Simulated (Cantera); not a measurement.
Gas-phase reforming

An isothermal, constant-pressure homogeneous reactor starts with 20.0 % CH₄, 80.0 % H₂O, at 2100 K and 660000 Pa.

Cantera simulation using GRI-Mech 3.0 (53 species, 325 reactions); the numbers are that mechanism's predictions, not measurements.

| t (s) | x CH₄ | x H₂O | x CH₂ | x CH₂CO | x H₂O₂ | x HCO |
|---|---|---|---|---|---|---|
| 0.000100 | 0.0281 | 0.630 | 6.44e-6 | 0.000165 | 2.33e-9 | 2.73e-7 |
| 0.000239 | 0.0180 | 0.577 | 4.22e-6 | 0.000121 | 1.75e-9 | 1.97e-7 |
| 0.000572 | 0.0133 | 0.514 | 2.46e-6 | 6.41e-5 | 1.17e-9 | 1.77e-7 |
| 0.00137 | 0.00813 | 0.453 | 1.10e-6 | 2.18e-5 | 7.72e-10 | 1.83e-7 |
| 0.00327 | 0.00263 | 0.415 | 2.64e-7 | 2.88e-6 | 5.87e-10 | 1.88e-7 |
| 0.00782 | 9.35e-5 | 0.406 | 7.95e-9 | 2.53e-8 | 5.53e-10 | 1.86e-7 |
| 0.0187 | 3.21e-8 | 0.406 | 2.81e-12 | 4.98e-12 | 5.57e-10 | 1.87e-7 |
| 0.0447 | 2.72e-8 | 0.406 | 2.40e-12 | 4.25e-12 | 5.57e-10 | 1.87e-7 |
| 0.107 | 2.72e-8 | 0.406 | 2.40e-12 | 4.25e-12 | 5.57e-10 | 1.87e-7 |
| 0.256 | 2.72e-8 | 0.406 | 2.40e-12 | 4.25e-12 | 5.57e-10 | 1.87e-7 |
| 0.612 | 2.72e-8 | 0.406 | 2.40e-12 | 4.25e-12 | 5.57e-10 | 1.87e-7 |
| 1.46 | 2.72e-8 | 0.406 | 2.40e-12 | 4.25e-12 | 5.57e-10 | 1.87e-7 |
| 3.50 | 2.72e-8 | 0.406 | 2.40e-12 | 4.25e-12 | 5.57e-10 | 1.87e-7 |
| 8.36 | 2.72e-8 | 0.406 | 2.40e-12 | 4.25e-12 | 5.57e-10 | 1.87e-7 |
| 20.0 | 2.72e-8 | 0.406 | 2.40e-12 | 4.25e-12 | 5.57e-10 | 1.87e-7 |
x: mole fraction; the columns are a selection and need not sum to one.

Equilibrium at this temperature and pressure: CH₄ 3.08e-8, H₂O 0.406, CH₂ 2.71e-12, CH₂CO 4.79e-12, H₂O₂ 5.57e-10, HCO 1.87e-7 (gas phase only).
